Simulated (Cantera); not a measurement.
Feed: 1 mol SiC, 0.25 mol CO₂, a varied amount of N₂, at 1.33 mbar.

Equilibrium computed with Cantera from the NASA thermochemical tables; the gas is ideal and each condensed phase is pure. Candidate condensed phases: C, Si, SiC, SiO₂, Si₂N₂O, Si₃N₄; 34 gas species. N₂ is the only nitrogen source here; it is nearly inert below about 1500 K, so the nitride shown seldom forms there in practice. Mutual solubility and eutectic melting of coexisting phases are not modelled. Kinetics and transport are ignored.

Q: What condenses at these points (T in K, n(N₂) in mol): (1150, 110); (1250, 46); (1250, 130); (1350, 130); (1350, 190); (1325, 130); (1125, 40)?

A: 
```
T (K)  n(N₂) in mol    condensed phases  Si condensed (%)
-----  ------------  ------------------  ----------------
1150            110  C + Si₂N₂O + Si₃N₄             100.0
1250             46  C + Si₂N₂O + Si₃N₄             100.0
1250            130  C + Si₂N₂O + Si₃N₄             100.0
1350            130        SiC + Si₂N₂O             100.0
1350            190        SiC + Si₂N₂O              99.9
1325            130    C + SiC + Si₂N₂O             100.0
1125             40          C + Si₂N₂O             100.0
```
